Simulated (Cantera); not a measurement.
A Cantera script and what it prints.

```python
import numpy as np
import cantera as ct

gas_names = """
    O B2O2 NO2
""".split()
cond_names = """
    BN(s) B(b) B(L)
""".split()


# ... load() reads the species with a 1 bar reference pressure and builds the phases ...
species = {s.name: s for s in load("nasa_gas.yaml", gas_names) + load("nasa_condensed.yaml", cond_names)}
# Each term lists the table entries of one substance; the one whose range holds T is used.
reactions = {
    '6 O(g) + 2 BN = B2O2(g) + 2 NO2(g)':
        [(-6, ['O']), (-2, ['BN(s)']), (1, ['B2O2']), (2, ['NO2'])],
    'B2O2(g) + BN = 3 B + NO2(g)':
        [(-1, ['B2O2']), (-1, ['BN(s)']), (3, ['B(b)', 'B(L)']), (1, ['NO2'])],
}


def pick(names, T):
    return next(species[n] for n in names if species[n].thermo.min_temp <= T <= species[n].thermo.max_temp)


results = []
for label, terms in reactions.items():
    print(label)
    print("     T/K   dH/kJ  dS/(J/K)   dG/kJ   log10 K")
    for T in [300, 950, 1050, 1150, 1250, 1350, 1450, 1550, 1650, 1750, 1850, 1950]:
        used = [(nu, pick(names, T)) for nu, names in terms]
        dH = sum(nu * s.thermo.h(T) for nu, s in used) / 1e6
        dS = sum(nu * s.thermo.s(T) for nu, s in used) / 1e3
        dG = dH - T * dS / 1e3
        logK = -dG * 1e6 / (ct.gas_constant * T * np.log(10))
        results.append((label, T, dH, dS, dG, logK, [s.name for _, s in used]))
        print(f"{T:8g} {dH:8.1f} {dS:8.1f} {dG:8.1f} {logK:8.2f}")
```

Result:

```
6 O(g) + 2 BN = B2O2(g) + 2 NO2(g)
     T/K   dH/kJ  dS/(J/K)   dG/kJ   log10 K
     300  -1380.9   -273.2  -1299.0   226.17
     950  -1403.2   -313.7  -1105.2    60.76
    1050  -1406.2   -316.8  -1073.6    53.41
    1150  -1409.2   -319.5  -1041.8    47.32
    1250  -1412.2   -321.9  -1009.7    42.19
    1350  -1415.0   -324.1   -977.4    37.82
    1450  -1417.8   -326.1   -944.9    34.04
    1550  -1420.5   -328.0   -912.2    30.74
    1650  -1423.2   -329.6   -879.3    27.84
    1750  -1425.7   -331.1   -846.3    25.26
    1850  -1428.2   -332.5   -813.1    22.96
    1950  -1430.6   -333.8   -779.8    20.89
B2O2(g) + BN = 3 B + NO2(g)
     T/K   dH/kJ  dS/(J/K)   dG/kJ   log10 K
     300    741.1      0.2    741.1  -129.03
     950    742.8      1.9    741.0   -40.74
    1050    743.4      2.5    740.8   -36.85
    1150    744.0      3.1    740.5   -33.63
    1250    744.7      3.6    740.2   -30.93
    1350    745.4      4.2    739.8   -28.62
    1450    746.2      4.7    739.3   -26.63
    1550    747.0      5.3    738.8   -24.90
    1650    747.9      5.9    738.3   -23.37
    1750    748.9      6.4    737.6   -22.02
    1850    750.0      7.0    737.0   -20.81
    1950    751.1      7.6    736.2   -19.72
```

Standard-state values (1 bar) from the NASA 1993 polynomials, evaluated with Cantera. Condensed species are held in their standard states even where they would react or evaporate.
